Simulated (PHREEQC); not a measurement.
Part of a PHREEQC output (ion-association model, phreeqc.dat) (species under 1e-09 mol/kgw left out):

```
Initial solution 1.

-----------------------------Solution composition------------------------------

	Elements           Molality       Moles

	Cl                1.027e-02   1.027e-02
	Cu(2)             5.100e-03   5.100e-03
	K                 6.900e-05   6.900e-05
	N(5)              3.700e-03   3.700e-03

----------------------------Description of solution----------------------------

                                       pH  =   2.486      Charge balance
                                       pe  =   4.000
    Specific Conductance (µS/cm,  85°C)  = 6569
                        Density (g/cm³)  =   0.96935
                               Volume (L)  =   1.03257
                        Activity of water  =   1.000
                 Ionic strength (mol/kgw)  =   1.758e-02
                       Mass of water (kg)  =   1.000e+00
                 Total alkalinity (eq/kg)  =  -3.700e-03
                       Temperature (°C)  =  85.00
                  Electrical balance (eq)  =   1.111e-15
 Percent error, 100*(Cat-|An|)/(Cat+|An|)  =   0.00
                               Iterations  =   8
                                  Total H  = 1.110161e+02
                                  Total O  = 5.551732e+01

----------------------------Distribution of species----------------------------

                                               Log       Log       Log    mole V
   Species          Molality    Activity  Molality  Activity     Gamma  cm³/mol

   H+              3.700e-03   3.263e-03    -2.432    -2.486    -0.055      0.00
   H2O             5.551e+01   9.996e-01     1.744    -0.000     0.000     18.60
Cl            1.027e-02
   Cl-             9.521e-03   8.187e-03    -2.021    -2.087    -0.066     17.27
   CuCl+           7.380e-04   6.355e-04    -3.132    -3.197    -0.065     -7.52
   CuCl2           4.775e-06   4.795e-06    -5.321    -5.319     0.002     68.41
Cu(2)         5.100e-03
   Cu+2            4.357e-03   2.499e-03    -2.361    -2.602    -0.241    -28.12
   CuCl+           7.380e-04   6.355e-04    -3.132    -3.197    -0.065     -7.52
   CuCl2           4.775e-06   4.795e-06    -5.321    -5.319     0.002     68.41
   CuOH+           8.891e-09   7.656e-09    -8.051    -8.116    -0.065     (0)
   Cu2(OH)2+2      6.626e-09   3.654e-09    -8.179    -8.437    -0.258     (0)
K             6.900e-05
   K+              6.900e-05   5.928e-05    -4.161    -4.227    -0.066     10.10
N(5)          3.700e-03
   NO3-            3.700e-03   3.167e-03    -2.432    -2.499    -0.068     32.35

------------------------------Saturation indices-------------------------------

  Phase               SI** log IAP   log K(358 K,   1 atm)

  H2(g)           -13.22    -16.34   -3.12  H2
  H2O(g)           -0.25     -0.00    0.25  H2O
  O2(g)           -40.47    -43.58   -3.11  O2
  Sylvite          -7.46     -6.31    1.15  KCl

**For a gas, SI = log10(fugacity). Fugacity = pressure * phi / 1 atm.
  For ideal gases, phi = 1.
```

### Question
What share of the Cl does its main species hold, and what mean charge does dissolved Cl carry?

### Answer
Cl- holds 93 % of the Cl; over all its species the charge per Cl is -0.86.

Precipitation was switched off in this run. Species that the database lacks are ignored. Away from 25 °C the constants follow the database's enthalpies or fits; those with neither stay at their 25 °C values. Rows of some solids may be left out of the saturation table. The pe isn't typed and stays at its default of 4, so the indices of metals, sulfur and redox gases mean little. The printed conductance leaves out ions that have no diffusion coefficient in the database. Solids whose constants lack an enthalpy keep their 25 °C log K in the table.
